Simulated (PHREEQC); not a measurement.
Part of a PHREEQC output (ion-association model, phreeqc.dat) (species under 1e-09 mol/kgw left out):

```
Initial solution 1.

-----------------------------Solution composition------------------------------

	Elements           Molality       Moles

	C(4)              1.620e-05   1.620e-05  Equilibrium with CO2(g)
	N(5)              7.400e-02   7.400e-02
	Pb                3.700e-02   3.700e-02

----------------------------Description of solution----------------------------

                                       pH  =   4.604      Charge balance
                                       pe  =   4.000
    Specific Conductance (µS/cm,  25°C)  = 6590
                        Density (g/cm³)  =   1.00775
                               Volume (L)  =   1.00448
                        Activity of water  =   0.998
                 Ionic strength (mol/kgw)  =   9.177e-02
                       Mass of water (kg)  =   1.000e+00
                 Total alkalinity (eq/kg)  =   7.841e-14
                       Total CO2 (mol/kg)  =   1.620e-05
                       Temperature (°C)  =  25.00
                  Electrical balance (eq)  =   2.166e-12
 Percent error, 100*(Cat-|An|)/(Cat+|An|)  =   0.00
                               Iterations  =   6
                                  Total H  = 1.110125e+02
                                  Total O  = 5.572828e+01

----------------------------Distribution of species----------------------------

                                               Log       Log       Log    mole V
   Species          Molality    Activity  Molality  Activity     Gamma  cm³/mol

   H+              3.004e-05   2.490e-05    -4.522    -4.604    -0.082      0.00
   H2O             5.551e+01   9.983e-01     1.744    -0.001     0.000     18.07
C(4)          1.620e-05
   CO2             1.326e-05   1.355e-05    -4.877    -4.868     0.009     34.43
   PbHCO3+         2.548e-06   2.003e-06    -5.594    -5.698    -0.105     (0)
   HCO3-           3.045e-07   2.416e-07    -6.516    -6.617    -0.101     25.15
   PbCO3           8.081e-08   8.254e-08    -7.093    -7.083     0.009     (0)
N(5)          7.400e-02
   NO3-            6.438e-02   4.896e-02    -1.191    -1.310    -0.119     29.75
   PbNO3+          9.615e-03   7.558e-03    -2.017    -2.122    -0.105     (0)
Pb            3.700e-02
   Pb+2            2.734e-02   1.044e-02    -1.563    -1.981    -0.418    -14.87
   PbNO3+          9.615e-03   7.558e-03    -2.017    -2.122    -0.105     (0)
   Pb2OH+3         1.664e-05   1.907e-06    -4.779    -5.720    -0.941     (0)
   PbOH+           1.038e-05   8.160e-06    -4.984    -5.088    -0.105     (0)
   PbHCO3+         2.548e-06   2.003e-06    -5.594    -5.698    -0.105     (0)
   PbCO3           8.081e-08   8.254e-08    -7.093    -7.083     0.009     (0)

------------------------------Saturation indices-------------------------------

  Phase               SI** log IAP   log K(298 K,   1 atm)

  Cerussite        -1.19    -14.32  -13.13  PbCO3
  CO2(g)           -3.40     -4.87   -1.47  CO2	 Pressure   0.0 atm, phi 1.000
  H2(g)           -17.26    -20.36   -3.10  H2
  H2O(g)           -1.50     -0.00    1.50  H2O
  O2(g)           -48.77    -51.67   -2.89  O2
  Pb(OH)2          -0.93      7.22    8.15  Pb(OH)2

**For a gas, SI = log10(fugacity). Fugacity = pressure * phi / 1 atm.
  For ideal gases, phi = 1.
```

Task: What share of the Pb does its main species hold, and what mean charge does dissolved Pb carry?

Result: Pb+2 holds 74 % of the Pb; over all its species the charge per Pb is 1.74.

This is a speciation only: nothing precipitates in the calculation. Complexes and solids missing from the database can't appear. Rows of some solids may be left out of the saturation table. The pe isn't typed and stays at its default of 4, so the indices of metals, sulfur and redox gases mean little. The printed conductance leaves out ions that have no diffusion coefficient in the database.
